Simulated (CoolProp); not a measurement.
A single-stage vapour-compression cycle with R1234ze(Z): evaporating at 286.15 K (dew point), condensing at 329.15 K (bubble point), superheat 0 K, subcooling 5 K, compressor efficiency 0.75, no pressure losses. Each further row changes one setting.

Computed with CoolProp (reference Helmholtz-energy equation of state, Akasaka 2019).

```csv
case,cooling COP,pressure ratio,discharge temperature (K),refrigerating effect (kJ/kg),volumetric capacity (kJ/m³)
as stated,…,4.03,338.8,164,955
evaporating temperature 291.15 K,5.09,3.35,…,…,1160
condensing temperature 324.15 K,…,…,333.2,171,994
subcooling 10 K,…,4.03,338.8,171,994
superheat 10 K,4.36,4.03,…,173,…
compressor efficiency 0.65,3.75,4.03,344.5,164,955
```

### Question
Complete the blanks.

### Answer

- as stated, cooling COP: 4.33
- evaporating temperature 291.15 K, discharge temperature (K): 337.2
- evaporating temperature 291.15 K, refrigerating effect (kJ/kg): 167
- condensing temperature 324.15 K, cooling COP: 5.02
- condensing temperature 324.15 K, pressure ratio: 3.50
- subcooling 10 K, cooling COP: 4.51
- superheat 10 K, discharge temperature (K): 348.9
- superheat 10 K, volumetric capacity (kJ/m³): 964
